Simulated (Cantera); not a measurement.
Mixture: 6.65 % CH3OH, 19.5 % O2, 73.8 % N2, equivalence ratio 0.51, at 10.0 bar, adiabatic and at constant pressure. Ignition delay is the time to a rise of 400 K.

Cantera simulation using GRI-Mech 3.0 (53 species, 325 reactions); the numbers are that mechanism's predictions, not measurements. GRI-Mech 3.0 was tuned for natural gas; its chemistry of methanol as a main component is partial and can be far from experiment.

At T0 = 1725 K, what is the delay, and which 6 reactions control it most (d ln τ / d ln k, from doubling and halving each rate constant)?

The delay is 7.15 µs.
```json
[
 {"reaction": "2 OH (+M) <=> H2O2 (+M)", "d ln τ / d ln k": "-0.24", "faster rate": "shortens it"},
 {"reaction": "H + O2 <=> O + OH", "d ln τ / d ln k": "-0.22", "faster rate": "shortens it"},
 {"reaction": "CH3OH + OH <=> CH3O + H2O", "d ln τ / d ln k": "-0.18", "faster rate": "shortens it"},
 {"reaction": "CH2O + HO2 <=> H2O2 + HCO", "d ln τ / d ln k": "-0.18", "faster rate": "shortens it"},
 {"reaction": "CH3 + OH (+M) <=> CH3OH (+M)", "d ln τ / d ln k": "-0.16", "faster rate": "shortens it"},
 {"reaction": "CH2(S) + H2O (+M) <=> CH3OH (+M)", "d ln τ / d ln k": "-0.15", "faster rate": "shortens it"}
]
```
